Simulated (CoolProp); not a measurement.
A single-stage vapour-compression cycle with the fluid: evaporating at 267.15 K (dew point), condensing at 336.15 K (bubble point), superheat 8 K, subcooling 2 K, compressor efficiency 0.9, no pressure losses. The same conditions are run with several fluids, on thermodynamics alone (safety and materials aside).

The numbers come from the reference Helmholtz-energy equation of state of each fluid (R245fa: Akasaka 2015; trans-2-butene: Lemmon 2005; cis-2-butene: Lemmon 2005; R11: Jacobsen 1992; CF3OCH3 (HFE-143m): Akasaka 2012; R236EA: Rui 2013) in CoolProp.

### Question
Rank R245fa, trans-2-butene, cis-2-butene, R11, CF3OCH3 (HFE-143m), R236EA by cooling COP, highest first.

### Answer
R11 (2.80), cis-2-butene (2.67), trans-2-butene (2.61), R245fa (2.51), R236EA (2.32), CF3OCH3 (HFE-143m) (2.26)

```json
[
 {"fluid": "R245fa", "pressure ratio": "12.5", "discharge temperature (K)": "341.4", "refrigerating effect (kJ/kg)": "125", "volumetric capacity (kJ/m³)": "302"},
 {"fluid": "trans-2-butene", "pressure ratio": "8.67", "discharge temperature (K)": "349.4", "refrigerating effect (kJ/kg)": "266", "volumetric capacity (kJ/m³)": "521"},
 {"fluid": "cis-2-butene", "pressure ratio": "9.07", "discharge temperature (K)": "355.8", "refrigerating effect (kJ/kg)": "283", "volumetric capacity (kJ/m³)": "491"},
 {"fluid": "R11", "pressure ratio": "11.0", "discharge temperature (K)": "364.2", "refrigerating effect (kJ/kg)": "137", "volumetric capacity (kJ/m³)": "258"},
 {"fluid": "CF3OCH3 (HFE-143m)", "pressure ratio": "7.42", "discharge temperature (K)": "348.6", "refrigerating effect (kJ/kg)": "110", "volumetric capacity (kJ/m³)": "1060"},
 {"fluid": "R236EA", "pressure ratio": "10.9", "discharge temperature (K)": "336.2", "refrigerating effect (kJ/kg)": "92.8", "volumetric capacity (kJ/m³)": "381"}
]
```

The compression ends wet for: R236EA.
